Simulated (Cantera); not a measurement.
A Cantera script and its output.

```python
import numpy as np
import cantera as ct

gas = ct.Solution("gri30.yaml")
gas.TPX = 1375, 160000, {'C2H4': 0.0027, 'O2': 0.08, 'N2': 1}
reactor = ct.IdealGasConstPressureReactor(gas, energy="off", clone=False)
net = ct.ReactorNet([reactor])
net.rtol, net.atol = 1e-08, 1e-18
show = ['C2H4', 'O2', 'H2O', 'NO2', 'CH2', 'O', 'H2O2']
times = np.geomspace(0.0002, 20, 11)

steps = ct.SolutionArray(gas, extra=["t"])
rows = []
print(f"{'t/s':>10s}{'T/K':>9s}{'P/Pa':>11s}" + "".join(f"{s:>11s}" for s in show))
for t in times:
    while net.time < t:
        t_next = net.step()
        steps.append(gas.state, t=t_next)
    rows.append([np.interp(t, steps.t, y) for y in (steps.T, steps.P, *steps(*show).X.T)])
    print(f"{t:10.3e}{rows[-1][0]:9.1f}{rows[-1][1]:11.4g}" + "".join(f"{x:11.3e}" for x in rows[-1][2:]))
rate = np.gradient(steps.T, steps.t)
print("integrator steps:", len(steps.t))
if steps.T.max() > steps.T[0] + 200:
    print(f"time of steepest temperature rise: {steps.t[rate.argmax()]:.4e} s")
gas.TPX = 1375, 160000, {'C2H4': 0.0027, 'O2': 0.08, 'N2': 1}
gas.equilibrate("TP")
print(f"equilibrium (TP): T = {gas.T:.1f} K  " + "  ".join(f"{s} {gas[s].X[0]:.3e}" for s in show))
```

Output:

```
       t/s      T/K       P/Pa       C2H4         O2        H2O        NO2        CH2          O       H2O2
 2.000e-04   1375.0    1.6e+05  1.418e-03  7.214e-02  9.914e-04  1.389e-11  8.009e-07  1.261e-04  4.624e-06
 6.325e-04   1375.0    1.6e+05  5.528e-17  6.747e-02  4.850e-03  4.771e-10  3.915e-12  4.302e-04  1.528e-07
 2.000e-03   1375.0    1.6e+05  1.037e-23  6.686e-02  4.917e-03  1.511e-09  8.037e-18  1.605e-04  7.972e-08
 6.325e-03   1375.0    1.6e+05  6.517e-27  6.650e-02  4.957e-03  3.598e-09  3.628e-19  3.696e-05  2.635e-08
 2.000e-02   1375.0    1.6e+05  1.448e-28  6.641e-02  4.976e-03  4.609e-09  1.637e-20  5.384e-06  5.150e-09
 6.325e-02   1375.0    1.6e+05  4.920e-29  6.641e-02  4.983e-03  2.877e-09  1.783e-21  7.515e-07  8.346e-10
 2.000e-01   1375.0    1.6e+05  7.271e-31  6.641e-02  4.985e-03  1.790e-09  9.403e-23  1.885e-07  2.193e-10
 6.325e-01   1375.0    1.6e+05  4.958e-31  6.641e-02  4.986e-03  1.706e-09  5.692e-23  1.317e-07  1.548e-10
 2.000e+00   1375.0    1.6e+05  4.374e-31  6.641e-02  4.986e-03  1.714e-09  5.506e-23  1.305e-07  1.535e-10
 6.325e+00   1375.0    1.6e+05  3.052e-31  6.641e-02  4.986e-03  1.742e-09  5.153e-23  1.305e-07  1.535e-10
 2.000e+01   1375.0    1.6e+05  9.845e-32  6.641e-02  4.986e-03  1.829e-09  4.180e-23  1.305e-07  1.535e-10
integrator steps: 1907
equilibrium (TP): T = 1375.0 K  C2H4 3.137e-55  O2 6.621e-02  H2O 4.986e-03  NO2 2.207e-06  CH2 2.560e-37  O 1.303e-07  H2O2 1.533e-10
```

Model: GRI-Mech 3.0 (53 species, 325 reactions), integrated in Cantera. GRI-Mech 3.0 was tuned for natural gas; its chemistry of ethylene as a main component is partial and can be far from experiment.
